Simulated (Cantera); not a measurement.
A freely propagating, adiabatic, planar premixed flame of CH₄ : O₂ : N₂ = 1 : 1.43 : 6.57 (molar parts), unburnt at 425 K and 0.290 bar; mixture-averaged transport, grid criteria slope 0.08 and curve 0.16, no radiation.

Detailed kinetics in Cantera: GRI-Mech 3.0 (53 species, 325 reactions). Burning velocities carry a grid error of a few per cent, more on coarse grids.

x: mole fraction of selected species; z is measured from the peak of heat release.

```tsv
z (mm)	T (K)	u (m/s)	x CH₄	x O₂	x C₂H₄	x NO	x CH₂O	x H₂O₂
-7.23	426	0.301	0.111	0.158	1.31e-7	<1e-8	1.77e-7	2.10e-8
-4.82	431	0.306	0.110	0.157	1.24e-6	<1e-8	1.67e-6	1.49e-7
-3.62	452	0.323	0.108	0.155	9.38e-6	…	1.24e-5	7.49e-7
-2.41	571	0.413	0.0983	0.146	9.84e-5	…	0.000117	3.56e-6
-1.21	1011	0.747	0.0647	0.106	0.000755	…	0.000598	5.96e-6
-0.603	1363	1.02	0.0353	0.0669	0.00138	…	0.000703	3.00e-6
0	1669	1.26	0.00970	0.0269	0.000887	…	0.000337	4.38e-7
0.603	1805	1.36	0.00135	0.00696	0.000107	…	8.08e-5	6.12e-8
1.21	1841	1.39	0.000186	0.00159	5.21e-6	…	1.49e-5	1.46e-8
2.41	1855	1.40	7.97e-6	0.000147	2.39e-8	…	8.42e-7	<1e-8
4.82	1861	1.40	2.27e-7	5.65e-5	<1e-8	…	2.70e-8	<1e-8
9.65	1868	1.40	<1e-8	3.90e-5	<1e-8	6.39e-5	<1e-8	<1e-8
19.3	1876	1.41	<1e-8	2.23e-5	<1e-8	6.77e-5	<1e-8	<1e-8
```

Q: Some entries are withheld; supply them.

A: 
- -3.62, x NO: 4.33e-8
- -2.41, x NO: 4.43e-7
- -1.21, x NO: 3.63e-6
- -0.603, x NO: 7.09e-6
- 0, x NO: 1.25e-5
- 0.603, x NO: 2.06e-5
- 1.21, x NO: 2.93e-5
- 2.41, x NO: 4.20e-5
- 4.82, x NO: 5.48e-5
